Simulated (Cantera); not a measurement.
Cantera run:

```python
import numpy as np
import cantera as ct

gas_names = """
    C3H8 CH2CL2 H2
""".split()
cond_names = """
    FeCL3(s) FeCL3(L) FeCL2(s) FeCL2(L)
""".split()


# ... load() reads the species with a 1 bar reference pressure and builds the phases ...
species = {s.name: s for s in load("nasa_gas.yaml", gas_names) + load("nasa_condensed.yaml", cond_names)}
# Each term lists the table entries of one substance; the one whose range holds T is used.
reactions = {
    'C3H8(g) + 6 FeCl3 = 6 FeCl2 + 3 CH2Cl2(g) + H2(g)':
        [(-1, ['C3H8']), (-6, ['FeCL3(s)', 'FeCL3(L)']), (6, ['FeCL2(s)', 'FeCL2(L)']), (3, ['CH2CL2']), (1, ['H2'])],
}


def pick(names, T):
    return next(species[n] for n in names if species[n].thermo.min_temp <= T <= species[n].thermo.max_temp)


results = []
for label, terms in reactions.items():
    print(label)
    print("     T/K   dH/kJ  dS/(J/K)   dG/kJ   log10 K")
    for T in [373, 398, 423, 448, 473, 498, 523, 548, 573, 598, 623]:
        used = [(nu, pick(names, T)) for nu, names in terms]
        dH = sum(nu * s.thermo.h(T) for nu, s in used) / 1e6
        dS = sum(nu * s.thermo.s(T) for nu, s in used) / 1e3
        dG = dH - T * dS / 1e3
        logK = -dG * 1e6 / (ct.gas_constant * T * np.log(10))
        results.append((label, T, dH, dS, dG, logK, [s.name for _, s in used]))
        print(f"{T:8g} {dH:8.1f} {dS:8.1f} {dG:8.1f} {logK:8.2f}")
```

Result:

```
C3H8(g) + 6 FeCl3 = 6 FeCl2 + 3 CH2Cl2(g) + H2(g)
     T/K   dH/kJ  dS/(J/K)   dG/kJ   log10 K
     373    162.3    520.8    -31.9     4.47
     398    161.3    518.2    -44.9     5.90
     423    160.0    514.9    -57.8     7.14
     448    158.2    510.8    -70.7     8.24
     473    156.0    506.1    -83.4     9.21
     498    153.4    500.8    -96.0    10.06
     523    150.5    495.1   -108.4    10.83
     548    147.4    489.3   -120.7    11.51
     573    144.4    483.8   -132.9    12.11
     598   -118.6     28.2   -135.5    11.83
     623   -123.3     20.6   -136.1    11.41
```

Standard-state values (1 bar) from the NASA 1993 polynomials, evaluated with Cantera. Condensed species are held in their standard states even where they would react or evaporate.
